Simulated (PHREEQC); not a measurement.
Model water analysis in mg/L, 25 °C, pH 7.65, pe 12.6: Na 164; K 3.06; Ca 46.8; Mg 21.8; Cl 53.4; S(6) as SO4 207; Alkalinity as HCO3 354; N(5) as NO3 0.804; O(0) (dissolved oxygen) 0.217; Ba 8.25; Cu(2) 0.193; Pb 0.804.

Valence states are taken as typed.

Model: ion-association model, wateq4f.dat, run in PHREEQC.

This is a speciation only: nothing precipitates in the calculation.

Problem. Predict the ionic strength, charge-balance error.

Solution. ionic strength 0.0144 mol/kgw; charge-balance error -0.7 %.

Problem. In which forms is Cu present?

Solution. CuCO3 54 %, Cu(OH)2 40 %, CuHCO3+ 2.7 %, Cu+2 1.5 %, Cu(CO3)2-2 1.2 % of the Cu.

Saturation is exceeded, for instance for Barite, Cerrusite; the values hold only as long as no solid forms. The database's constant for dissolved Cu(OH)2 is higher than later reviews accept.
